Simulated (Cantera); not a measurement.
A Cantera script and what it prints.

```python
import numpy as np
import cantera as ct

gas_names = [...]  # 139 gases of nasa_gas.yaml made of C, H, N, O, Ti
cond_names = """
    C(gr) C6H6(L) C7H8(L) C8H18(L),n-octa H2O(s) H2O(L) Ti(a) Ti(b) Ti(L) TiC(s) TiC(L) TiN(s) TiN(L)
    TiO(a) TiO(b) TiO(L) TiO2(ru) TiO2(L) Ti2O3(a) Ti2O3(b) Ti2O3(L) Ti3O5(a) Ti3O5(b) Ti3O5(L) Ti4O7(s)
    Ti4O7(L)
""".split()


# ... load() reads the species with a 1 bar reference pressure and builds the phases ...
atoms = {
    'TiO2': {'Ti': 1, 'O': 2},
    'CH4': {'C': 1, 'H': 4},
    'N2': {'N': 2},
}
top_T = {'C(gr)': 4500}  # K; cautious upper limits of use, not melting points


# ... equilibrate(T, P, feed) seeds the gas with the atoms and calls Mixture.equilibrate('TP', solver="vcs", rtol=1e-11, max_steps=5000) ...
results = []
feed = {'TiO2': 1, 'CH4': 1.2, 'N2': 1.2}  # mol
T = 1498.15  # K
for P in [10, 36, 130, 460, 1700, 6000, 22000, 77000, 280000, 1000000]:
    mix = equilibrate(T, P, feed)
    results.append((T, P, feed, dict(zip(mix.species_names, mix.species_moles))))

top = {s: max(r[3][s] / sum(r[3][g] for g in gas_names) for r in results) for s in gas_names}
cols = sorted((s for s in top if top[s] > 0.001), key=lambda s: -top[s])[:5]
seen = [c for c in cond_names if any(r[3].get(c, 0) > 1e-12 for r in results)]
print("log10 of partial pressures in bar; condensed amounts in mol")
print(f"{'P/Pa':>10s}" + "".join(f"{s[:9]:>10s}" for s in cols + seen))
for T, P, feed, n in results:
    ng = sum(n[g] for g in gas_names)
    print(f"{P:10.4g}" + "".join(f"{np.log10(max(n[s] / ng * P / 1e5, 1e-99)):10.3f}" for s in cols)
          + "".join(f"{n.get(c, 0):10.4g}" for c in seen))
```

It prints:

```
log10 of partial pressures in bar; condensed amounts in mol
      P/Pa        H2        N2        CO       CH4       H2O     C(gr)    TiN(s)  Ti2O3(b)  Ti3O5(b)
        10    -4.280    -4.675    -4.581   -14.280    -8.487         0    0.4668    0.2666         0
        36    -3.724    -4.118    -4.024   -12.796    -7.745         0    0.4668    0.2666         0
       130    -3.166    -3.561    -3.467   -11.308    -7.001         0    0.4669    0.2665         0
       460    -2.617    -3.012    -2.918    -9.845    -6.269         0    0.4671    0.2665         0
      1700    -2.047    -2.454    -2.347    -8.319    -5.514         0    0.5206         0    0.1598
      6000    -1.499    -1.906    -1.800    -6.840    -4.802         0    0.5208         0    0.1597
   2.2e+04    -0.935    -1.342    -1.236    -5.317    -4.068         0    0.5211         0    0.1596
   7.7e+04    -0.391    -0.798    -0.692    -3.849    -3.361         0     0.521         0    0.1597
   2.8e+05     0.168    -0.235    -0.133    -2.340    -2.633         0    0.5175         0    0.1608
     1e+06     0.756     0.439     0.160    -1.074    -1.843    0.5739    0.1578         0    0.2807
```

Equilibrium computed with Cantera from the NASA thermochemical tables; the gas is ideal and each condensed phase is pure. Mutual solubility and eutectic melting of coexisting phases are not modelled. TiN: taken at fixed stoichiometry.
